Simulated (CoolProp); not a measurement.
200 sccm (0 °C, 1 atm) of nitrogen bubbles through liquid acetone at 288.4 K and leaves saturated at a total pressure of 0.15 MPa (ideal gas phase). Each further row changes one setting.

Model: reference Helmholtz-energy equation of state, Lemmon 2006, in CoolProp. It is a short technical equation, of lower accuracy than the large ones.

```csv
case,vapour pressure (kPa),mole fraction of vapour,delivery (mg/min),delivery (sccm),change of delivery for a bath 1 K warmer (%)
as stated,19.8,0.132,79.0,(withheld),5.5
bath temperature 293.4 K,24.9,(withheld),103,(withheld),5.5
total pressure 0.3 MPa,19.8,0.0662,36.7,14.2,5.1
```

**Question.** Complete the blanks.

**Answer.** 
- as stated, delivery (sccm): 30.5
- bath temperature 293.4 K, mole fraction of vapour: 0.166
- bath temperature 293.4 K, delivery (sccm): 39.9
